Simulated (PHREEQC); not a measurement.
Part of a PHREEQC output (ion-association model, wateq4f.dat) (species under 1e-09 mol/kgw left out):

```
Initial solution 1.

-----------------------------Solution composition------------------------------

	Elements           Molality       Moles

	Ag                1.600e-01   1.600e-01
	Cu(2)             6.400e-04   6.400e-04
	K                 5.700e-02   5.700e-02
	N(5)              2.183e-01   2.183e-01

----------------------------Description of solution----------------------------

                                       pH  =   5.549      Charge balance
                                       pe  =   4.000
                        Activity of water  =   0.993
                 Ionic strength (mol/kgw)  =   2.109e-01
                       Mass of water (kg)  =   1.000e+00
                 Total alkalinity (eq/kg)  =   1.798e-13
                       Temperature (°C)  =  25.00
                  Electrical balance (eq)  =   2.525e-13
 Percent error, 100*(Cat-|An|)/(Cat+|An|)  =   0.00
                               Iterations  =   9
                                  Total H  = 1.110124e+02
                                  Total O  = 5.616106e+01

----------------------------Distribution of species----------------------------

                                               Log       Log       Log    mole V
   Species          Molality    Activity  Molality  Activity     Gamma  cm³/mol

   H+              3.549e-06   2.823e-06    -5.450    -5.549    -0.099      0.00
   OH-             5.010e-09   3.520e-09    -8.300    -8.453    -0.153     (0)
   H2O             5.551e+01   9.927e-01     1.744    -0.003     0.000     18.07
Ag            1.600e-01
   Ag+             1.520e-01   1.131e-01    -0.818    -0.946    -0.128     (0)
   AgNO3           8.016e-03   8.415e-03    -2.096    -2.075     0.021     (0)
   AgOH            3.789e-08   3.978e-08    -7.421    -7.400     0.021     (0)
Cu(2)         6.400e-04
   Cu+2            6.370e-04   2.053e-04    -3.196    -3.688    -0.492     (0)
   CuOH+           1.010e-06   7.218e-07    -5.996    -6.142    -0.146     (0)
   Cu2(OH)2+2      7.428e-07   2.280e-07    -6.129    -6.642    -0.513     (0)
   Cu(OH)2         5.051e-07   5.302e-07    -6.297    -6.276     0.021     (0)
K             5.700e-02
   K+              5.700e-02   4.034e-02    -1.244    -1.394    -0.150     (0)
N(5)          2.183e-01
   NO3-            2.103e-01   1.450e-01    -0.677    -0.838    -0.161     (0)
   AgNO3           8.016e-03   8.415e-03    -2.096    -2.075     0.021     (0)

------------------------------Saturation indices-------------------------------

  Phase               SI** log IAP   log K(298 K,   1 atm)

  Ag2O             -3.38      9.20   12.58  Ag2O
  AgMetal           8.56     -4.95  -13.51  Ag
  Cu(OH)2          -1.24      7.40    8.64  Cu(OH)2
  Cu2(OH)3NO3      -0.82      8.42    9.24  Cu2(OH)3NO3
  H2(g)           -19.10    -22.25   -3.15  H2
  H2O(g)           -1.51     -0.00    1.51  H2O
  O2(g)           -45.00    -47.89   -2.89  O2
  Tenorite         -0.21      7.41    7.62  CuO

**For a gas, SI = log10(fugacity). Fugacity = pressure * phi / 1 atm.
  For ideal gases, phi = 1.
```

Problem. What share of the Ag does its main species hold, and what mean charge does dissolved Ag carry?

Solution. Ag+ holds 95 % of the Ag; over all its species the charge per Ag is 0.95.

This is a speciation only: nothing precipitates in the calculation. Complexes and solids missing from the database can't appear. Rows of some solids may be left out of the saturation table. The pe isn't typed and stays at its default of 4, so the indices of metals, sulfur and redox gases mean little.
